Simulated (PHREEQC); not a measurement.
0.013 g of hydrous ferric oxide (600 m²/g; 0.2 weak and 0.005 strong sites per Fe, Dzombak-Morel constants, diffuse double layer) in 1 kg of water with 0.1 mol/kgw of an inert sodium salt and 0.00015 mmol/kgw NaF, at 25 °C; the pH is set by adding NaOH or the inert anion's acid. Oxygen alone is held at its pressure in air (log pO2 = -0.68). CO2 from the air is kept out. Nothing may precipitate in this run.

Base run: PHREEQC, ion-association model, wateq4f.dat. Each further column changes one thing. The table gives surface charge σ (C/m²).

| pH | base | background salt from 0.1 to 0.01 mol/kgw | oxide from 0.013 to 0.065 g/kgw | 1.3e-05 mol/kgw PbCl2 added |
|---|---|---|---|---|
| 4 | 0.320 | [?] | 0.321 | 0.321 |
| 5.33 | 0.177 | 0.088 | 0.177 | 0.180 |
| 6 | 0.111 | 0.049 | 0.111 | 0.124 |
| 6.67 | 0.063 | [?] | 0.063 | [?] |
| 8 | 0.004 | 0.001 | 0.004 | 0.050 |
| 9.33 | -0.051 | -0.020 | -0.051 | 0.003 |
| 10 | -0.094 | [?] | -0.094 | [?] |
| 10.67 | -0.154 | [?] | -0.154 | -0.038 |
| 12 | -0.306 | -0.229 | -0.306 | -0.204 |

### Question
Some entries are withheld; supply them.

### Answer

- 4, background salt from 0.1 to 0.01 mol/kgw: 0.215
- 6.67, background salt from 0.1 to 0.01 mol/kgw: 0.025
- 6.67, 1.3e-05 mol/kgw PbCl2 added: 0.099
- 10, background salt from 0.1 to 0.01 mol/kgw: -0.040
- 10, 1.3e-05 mol/kgw PbCl2 added: -0.016
- 10.67, background salt from 0.1 to 0.01 mol/kgw: -0.075

 In at least one series the solution becomes supersaturated in solids that the run did not let form, among them Pb(OH)2.
